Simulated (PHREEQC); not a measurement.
PHREEQC input (ion-association model, phreeqc.dat):

```
SOLUTION 1
  temp 85
  units mol/kgw
  pH 7 charge
  N(5) 0.15
  Al 0.042
  C(4) 0.00045
END
```

Output:

```
Initial solution 1.

-----------------------------Solution composition------------------------------

	Elements           Molality       Moles

	Al                4.200e-02   4.200e-02
	C(4)              4.500e-04   4.500e-04
	N(5)              1.500e-01   1.500e-01

----------------------------Description of solution----------------------------

                                       pH  =   1.732      Charge balance
                                       pe  =   4.000
    Specific Conductance (µS/cm,  85°C)  = 46462
                        Density (g/cm³)  =   0.97586
                               Volume (L)  =   1.03548
                        Activity of water  =   0.996
                 Ionic strength (mol/kgw)  =   2.755e-01
                       Mass of water (kg)  =   1.000e+00
                 Total alkalinity (eq/kg)  =  -2.400e-02
                       Total CO2 (mol/kg)  =   4.500e-04
                       Temperature (°C)  =  85.00
                  Electrical balance (eq)  =   5.964e-15
 Percent error, 100*(Cat-|An|)/(Cat+|An|)  =   0.00
                               Iterations  =  14
                                  Total H  = 1.110370e+02
                                  Total O  = 5.595739e+01

----------------------------Distribution of species----------------------------

                                               Log       Log       Log    mole V
   Species          Molality    Activity  Molality  Activity     Gamma  cm³/mol

   H+              2.427e-02   1.856e-02    -1.615    -1.732    -0.117      0.00
   OH-             2.644e-11   1.719e-11   -10.578   -10.765    -0.187     -3.78
   H2O             5.551e+01   9.963e-01     1.744    -0.002     0.000     18.60
Al            4.200e-02
   Al+3            4.173e-02   3.726e-03    -1.380    -2.429    -1.049    -44.68
   AlOH+2          2.670e-04   6.424e-05    -3.573    -4.192    -0.619    -29.10
   Al(OH)2+        1.564e-06   1.096e-06    -5.806    -5.960    -0.155     (0)
   Al(OH)3         1.534e-10   1.634e-10    -9.814    -9.787     0.028     (0)
   Al(OH)4-        1.219e-13   8.273e-14   -12.914   -13.082    -0.168     (0)
C(4)          4.500e-04
   CO2             4.500e-04   4.794e-04    -3.347    -3.319     0.028     37.74
   (CO2)2          1.622e-08   1.729e-08    -7.790    -7.762     0.028     75.48
   HCO3-           1.616e-08   1.131e-08    -7.792    -7.946    -0.155     26.62
   CO3-2           1.884e-16   4.532e-17   -15.725   -16.344    -0.619     -7.49
H(0)          2.783e-15
   H2              1.391e-15   1.482e-15   -14.857   -14.829     0.028     28.57
N(5)          1.500e-01
   NO3-            1.500e-01   9.513e-02    -0.824    -1.022    -0.198     32.86
O(0)          0.000e+00
   O2              0.000e+00   0.000e+00   -46.633   -46.606     0.028     33.36

------------------------------Saturation indices-------------------------------

  Phase               SI** log IAP   log K(358 K,   1 atm)

  Al(OH)3(a)       -4.79      2.76    7.55  Al(OH)3
  CO2(g)           -1.40     -3.32   -1.92  CO2
  Gibbsite         -2.55      2.76    5.31  Al(OH)3
  H2(g)           -11.71    -14.83   -3.12  H2
  H2O(g)           -0.25     -0.00    0.25  H2O
  O2(g)           -43.50    -46.61   -3.11  O2

**For a gas, SI = log10(fugacity). Fugacity = pressure * phi / 1 atm.
  For ideal gases, phi = 1.
```

This is a speciation only: nothing precipitates in the calculation. Complexes and solids missing from the database can't appear. Constants without temperature data keep their 25 °C values here. Rows of some solids may be left out of the saturation table. The pe isn't typed and stays at its default of 4, so the indices of metals, sulfur and redox gases mean little. Solids whose constants lack an enthalpy keep their 25 °C log K in the table.
